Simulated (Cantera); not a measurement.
Predominance diagram of Ti at 677 °C against the partial pressures of O₂ and CO (log10, bar). Cantera with NASA thermochemical tables; ideal gases at 1 bar, condensed phases pure. Candidates: Ti(α), TiC(s), TiO(s), TiO₂(rutile), Ti₂O₃(s), Ti₃O₅(s), Ti₄O₇(s). Only these pure phases compete in this equilibrium. TiC, TiO: taken at fixed stoichiometry. Not in the tables: Magnéli phases beyond Ti₄O₇, TiC-TiO solid solutions.

**Question.** Which phase is stable at these pairs, and which metal-bearing vapour leads over it? (-21.5, -8.7); (-5.9, -11.6); (-9.8, -20.2); (-29.3, -26); (-25.4, -2.9); (-37.2, -11.6); (-11.7, -11.6)

**Answer.** 
```
log p(O₂)  log p(CO)         phase  chief vapour  log p (bar)
---------  ---------  ------------  ------------  -----------
-21.5           -8.7  TiO₂(rutile)          TiO₂        -24.6
-5.9           -11.6  TiO₂(rutile)          TiO₂        -24.6
-9.8           -20.2  TiO₂(rutile)          TiO₂        -24.6
-29.3            -26  TiO₂(rutile)          TiO₂        -24.6
-25.4           -2.9  TiO₂(rutile)          TiO₂        -24.6
-37.2          -11.6      Ti₂O₃(s)           TiO        -23.1
-11.7          -11.6  TiO₂(rutile)          TiO₂        -24.6
```
